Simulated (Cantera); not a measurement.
Input: 1 mol Cu, 2.1 mol NH3, 0.4 mol CO, held at 1448.15 K and 21.0 Torr.

Cantera equilibrium calculation (NASA polynomials, part measured and part estimated; ideal gas, pure solids and liquids). Candidate condensed phases: C, C6H6, C7H8, C8H18, Cu, CuO, Cu(OH)2, Cu2O, H2O; 139 gas species. The numbers say what is thermodynamically allowed, not how fast it happens.

### Question
What is the equilibrium state?

### Answer
| Property | Value |
|---|---|
| x(H2) | 0.685 |
| x(N2) | 0.228 |
| x(CO) | 0.0869 |
| x(Cu) | 0.000119 |
| x(H) | 4.57e-5 |
| x(H2O) | 3.66e-5 |
| x(HCN) | 3.30e-5 |
| x(CH4) | 5.04e-6 |
| x(CO2) | 1.96e-6 |
| n(Cu(l)) | 0.999 mol |
| gas amount | 4.600 mol |
| log10 activity of C(graphite) (absent) | -0.94 |
| log10 activity of Cu(OH)2(s) (absent) | -18.97 |
